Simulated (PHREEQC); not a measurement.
Part of a PHREEQC output (Pitzer model, pitzer.dat) (species under 1e-09 mol/kgw left out):

```
Initial solution 1.

-----------------------------Solution composition------------------------------

	Elements           Molality       Moles

	C(4)              1.200e-01   1.200e-01
	Cl                5.800e-01   5.800e-01
	K                 5.000e-01   5.000e-01
	Na                2.000e-01   2.000e-01

----------------------------Description of solution----------------------------

                                       pH  =   7.927      Charge balance
                                       pe  =   4.000
    Specific Conductance (µS/cm,  20°C)  = 57926
                        Density (g/cm³)  =   1.03104
                               Volume (L)  =   1.02033
                        Activity of water  =   0.978
                 Ionic strength (mol/kgw)  =   7.019e-01
                       Mass of water (kg)  =   1.000e+00
                 Total alkalinity (eq/kg)  =   1.200e-01
                       Total CO2 (mol/kg)  =   1.200e-01
                       Temperature (°C)  =  20.00
                  Electrical balance (eq)  =  -9.136e-14
 Percent error, 100*(Cat-|An|)/(Cat+|An|)  =  -0.00
                               Iterations  =  11
                         Gamma iterations  =   3
                      Osmotic coefficient  =   0.89902
                         Density of water  =   0.99820
                                  Total H  = 1.111286e+02
                                  Total O  = 5.586429e+01

----------------------------Distribution of species----------------------------

                                                    MacInnes  MacInnes
                                MacInnes       Log       Log       Log    mole V
   Species          Molality    Activity  Molality  Activity     Gamma  cm³/mol

   OH-             8.508e-07   5.655e-07    -6.070    -6.248    -0.177     -2.84
   H+              1.566e-08   1.183e-08    -7.805    -7.927    -0.122      0.00
   H2O             5.551e+01   9.776e-01     1.744    -0.010     0.000     18.05
C(4)          1.200e-01
   HCO3-           1.161e-01   7.329e-02    -0.935    -1.135    -0.200     26.31
   CO2             1.928e-03   2.087e-03    -2.715    -2.680     0.034     34.19
   CO3-2           1.927e-03   2.547e-04    -2.715    -3.594    -0.879     -0.91
Cl            5.800e-01
   Cl-             5.800e-01   3.626e-01    -0.237    -0.441    -0.204     18.62
K             5.000e-01
   K+              5.000e-01   3.144e-01    -0.301    -0.503    -0.201      9.51
Na            2.000e-01
   Na+             2.000e-01   1.334e-01    -0.699    -0.875    -0.176     -0.73

------------------------------Saturation indices-------------------------------

  Phase               SI** log IAP   log K(293 K,   1 atm)

  CO2(g)           -1.27     -2.68   -1.41  CO2
  H2O(g)           -1.64     -0.01    1.63  H2O
  Halite           -2.89     -1.32    1.57  NaCl
  Kalicinite       -2.08    -12.02   -9.94  KHCO3
  Nahcolite        -1.65    -12.40  -10.74  NaHCO3
  Natron           -4.62     -5.44   -0.82  Na2CO3:10H2O
  Sylvite          -1.79     -0.94    0.84  KCl
  Trona            -6.38    -17.76  -11.38  Na3H(CO3)2:2H2O

**For a gas, SI = log10(fugacity). Fugacity = pressure * phi / 1 atm.
  For ideal gases, phi = 1.
```

**Question.** What share of the C does its main species hold, and what mean charge does dissolved C carry?

**Answer.** HCO3- holds 97 % of the C; over all its species the charge per C is -1.00.

No solid was allowed to form. Rows of some solids may be left out of the saturation table. The pe isn't typed and stays at its default of 4, so the indices of metals, sulfur and redox gases mean little.
